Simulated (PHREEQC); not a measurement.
Predominance of Fe at 25 °C: total Fe 2e-06 mol/kgw, in an inert sodium salt; pH is set by adding NaOH or an inert acid, and the ionic strength runs from 0.0010 to 0.14 mol/kgw over the map. No CO2 enters from the air. The second axis is pe, inside the stability field of water, with full redox equilibrium. Only these solids could form: Goethite, Magnetite.  Each point names the form that holds most of the Fe.

The numbers come from PHREEQC with the ion-association model, wateq4f.dat.

**Question.** At pe = 7, how does the predominant form change with pH (grid from 1 to 13, step 1)?

**Answer.** Fe+2 at pH 1 to 3; Goethite (solid) at pH 4 to 13.

**Question.** At pe = 17, how does the predominant form change with pH (grid from 1 to 3, step 1)?

**Answer.** Fe+3 at pH 1; Goethite (solid) at pH 2 to 3.

Phases and species missing from the database can't appear, and slow reactions may keep a real system off this map.  Solid Fe(OH)2 and iron metal are not in the database.
